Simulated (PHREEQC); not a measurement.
Model water analysis in mg/L, 85 °C, pH 5.75, pe 11.2: Na 0.0777; K 0.106; Ca 0.0567; Mg 0.0487; Cl 0.112; S(6) as SO4 0.183; Alkalinity as HCO3 0.356; Sr 0.00134; Zn 0.000122; B 0.000372; Ba 0.000227.

Na is adjusted to close the charge balance.
Valence states are taken as typed.

Computed with PHREEQC (ion-association model, wateq4f.dat).

| quantity | before | after |
|---|---|---|
| ionic strength (mol/kgw) | 1.99e-5 | 2.62e-5 |
| CO2 (mol/kgw) | 3.00e-5 | 3.00e-5 |
| HCO3- (mol/kgw) | 7.45e-6 | 7.45e-6 |
| MgSO4 (mol/kgw) | 3.07e-9 | 3.05e-9 |
| HSO4- (mol/kgw) | 1.53e-9 | 1.52e-9 |
| CaSO4 (mol/kgw) | 8.15e-10 | 8.09e-10 |
| SI of Barite (BaSO4) | -5.00 | -5.00 |
| SI of Zincite(c) (ZnO) | -5.71 | -5.71 |

Task: Which change was made?
(A) all concentrations times 2 at the same typed pH
(B) S(6) from 0.183 to 0.0915 mg/L
(C) Cl from 0.112 to 0.336 mg/L
(D) pH from 5.75 to 5.5 at the same alkalinity

Result: C, Cl from 0.112 to 0.336 mg/L

Precipitation was switched off in this run. Constants without temperature data keep their 25 °C values here.
